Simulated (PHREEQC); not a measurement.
Part of a PHREEQC output (ion-association model, wateq4f.dat) (species under 1e-09 mol/kgw left out):

```
Initial solution 1.

-----------------------------Solution composition------------------------------

	Elements           Molality       Moles

	Cd                1.800e-03   1.800e-03
	Cl                3.600e-03   3.600e-03

----------------------------Description of solution----------------------------

                                       pH  =   6.326      Charge balance
                                       pe  =   4.000
                        Activity of water  =   1.000
                 Ionic strength (mol/kgw)  =   4.713e-03
                       Mass of water (kg)  =   1.000e+00
                 Total alkalinity (eq/kg)  =   9.900e-16
                       Temperature (°C)  =  25.00
                  Electrical balance (eq)  =   3.249e-14
 Percent error, 100*(Cat-|An|)/(Cat+|An|)  =   0.00
                               Iterations  =   4
                                  Total H  = 1.110124e+02
                                  Total O  = 5.550622e+01

----------------------------Distribution of species----------------------------

                                               Log       Log       Log    mole V
   Species          Molality    Activity  Molality  Activity     Gamma  cm³/mol

   H+              5.047e-07   4.719e-07    -6.297    -6.326    -0.029      0.00
   OH-             2.286e-08   2.121e-08    -7.641    -7.673    -0.032     (0)
   H2O             5.551e+01   9.999e-01     1.744    -0.000     0.000     18.07
Cd            1.800e-03
   Cd+2            1.458e-03   1.086e-03    -2.836    -2.964    -0.128     (0)
   CdCl+           3.372e-04   3.132e-04    -3.472    -3.504    -0.032     (0)
   CdCl2           3.940e-06   3.944e-06    -5.405    -5.404     0.000     (0)
   CdOHCl          2.738e-07   2.741e-07    -6.563    -6.562     0.000     (0)
   CdOH+           2.060e-07   1.913e-07    -6.686    -6.718    -0.032     (0)
   CdCl3-          8.093e-09   7.517e-09    -8.092    -8.124    -0.032     (0)
   Cd2OH+3         1.976e-09   1.017e-09    -8.704    -8.993    -0.288     (0)
Cl            3.600e-03
   Cl-             3.255e-03   3.021e-03    -2.487    -2.520    -0.032     (0)
   CdCl+           3.372e-04   3.132e-04    -3.472    -3.504    -0.032     (0)
   CdCl2           3.940e-06   3.944e-06    -5.405    -5.404     0.000     (0)
   CdOHCl          2.738e-07   2.741e-07    -6.563    -6.562     0.000     (0)
   CdCl3-          8.093e-09   7.517e-09    -8.092    -8.124    -0.032     (0)

------------------------------Saturation indices-------------------------------

  Phase               SI** log IAP   log K(298 K,   1 atm)

  Cd(gamma)       -24.55    -10.96   13.59  Cd
  Cd(OH)2          -3.96      9.69   13.65  Cd(OH)2
  Cd(OH)2(a)       -4.04      9.69   13.73  Cd(OH)2
  CdCl2            -7.32     -8.00   -0.68  CdCl2
  CdCl2:2.5H2O     -6.06     -8.00   -1.94  CdCl2:2.5H2O
  CdCl2:H2O        -6.29     -8.00   -1.71  CdCl2:H2O
  CdMetal         -24.45    -10.96   13.49  Cd
  CdOHCl           -2.68      0.84    3.52  CdOHCl
  H2(g)           -20.65    -23.80   -3.15  H2
  H2O(g)           -1.51     -0.00    1.51  H2O
  Monteponite      -4.08      9.69   13.77  CdO
  O2(g)           -41.88    -44.78   -2.89  O2

**For a gas, SI = log10(fugacity). Fugacity = pressure * phi / 1 atm.
  For ideal gases, phi = 1.
```

**Question.** What share of the Cl does its main species hold, and what mean charge does dissolved Cl carry?

**Answer.** Cl- holds 90 % of the Cl; over all its species the charge per Cl is -0.81.

Precipitation was switched off in this run. Complexes and solids missing from the database can't appear. Rows of some solids may be left out of the saturation table. The pe isn't typed and stays at its default of 4, so the indices of metals, sulfur and redox gases mean little.
